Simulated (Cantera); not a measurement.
Standard-state values (1 bar) from the NASA 1993 polynomials, evaluated with Cantera. Values are per mole of reaction as written; species without (g) are pure solids or liquids, kept so even where they would boil at 1 bar.

Problem. Between 300 and 1375 K, where is each reaction favourable under standard conditions?
- 6 NO₂(g) + 3 Cr₂O₃ = 6 CrN + 7 O₃(g)

Solution. 
- 6 NO₂(g) + 3 Cr₂O₃ = 6 CrN + 7 O₃(g): ΔG° is 3424 kJ at 300 K and 3179 kJ at 1375 K; it stays positive (K < 1). ΔH° is 3500 kJ and ΔS° 233 J/K at 1375 K.
